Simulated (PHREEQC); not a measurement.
Part of a PHREEQC output (ion-association model, wateq4f.dat) (species under 1e-09 mol/kgw left out):

```
Initial solution 1.

-----------------------------Solution composition------------------------------

	Elements           Molality       Moles

	Na                2.400e-02   2.400e-02
	P                 1.200e-02   1.200e-02

----------------------------Description of solution----------------------------

                                       pH  =   9.393      Charge balance
                                       pe  =   4.000
                        Activity of water  =   0.999
                 Ionic strength (mol/kgw)  =   3.546e-02
                       Mass of water (kg)  =   1.000e+00
                 Total alkalinity (eq/kg)  =   1.200e-02
                       Temperature (°C)  =  20.00
                  Electrical balance (eq)  =  -1.238e-11
 Percent error, 100*(Cat-|An|)/(Cat+|An|)  =  -0.00
                               Iterations  =   9
                                  Total H  = 1.110245e+02
                                  Total O  = 5.555424e+01

----------------------------Distribution of species----------------------------

                                               Log       Log       Log    mole V
   Species          Molality    Activity  Molality  Activity     Gamma  cm³/mol

   OH-             2.007e-05   1.675e-05    -4.698    -4.776    -0.078     (0)
   H2O             5.551e+01   9.994e-01     1.744    -0.000     0.000     18.05
Na            2.400e-02
   Na+             2.373e-02   2.002e-02    -1.625    -1.699    -0.074     (0)
   NaHPO4-         2.743e-04   2.327e-04    -3.562    -3.633    -0.071     (0)
P             1.200e-02
   HPO4-2          1.165e-02   5.960e-03    -1.934    -2.225    -0.291     (0)
   NaHPO4-         2.743e-04   2.327e-04    -3.562    -3.633    -0.071     (0)
   H2PO4-          4.715e-05   4.000e-05    -4.327    -4.398    -0.071     (0)
   PO4-3           2.709e-05   5.994e-06    -4.567    -5.222    -0.655     (0)

------------------------------Saturation indices-------------------------------

  Phase               SI** log IAP   log K(293 K,   1 atm)

  H2(g)           -26.79    -29.91   -3.13  H2
  H2O(g)           -1.64     -0.00    1.64  H2O
  O2(g)           -31.34    -34.20   -2.85  O2

**For a gas, SI = log10(fugacity). Fugacity = pressure * phi / 1 atm.
  For ideal gases, phi = 1.
```

### Question
What share of the P does its main species hold, and what mean charge does dissolved P carry?

### Answer
HPO4-2 holds 97 % of the P; over all its species the charge per P is -1.98.

Precipitation was switched off in this run. Complexes and solids missing from the database can't appear. H3PO4, which wateq4f.dat lacks, is added to it with the constant of phreeqc.dat. Rows of some solids may be left out of the saturation table. The pe isn't typed and stays at its default of 4, so the indices of metals, sulfur and redox gases mean little.
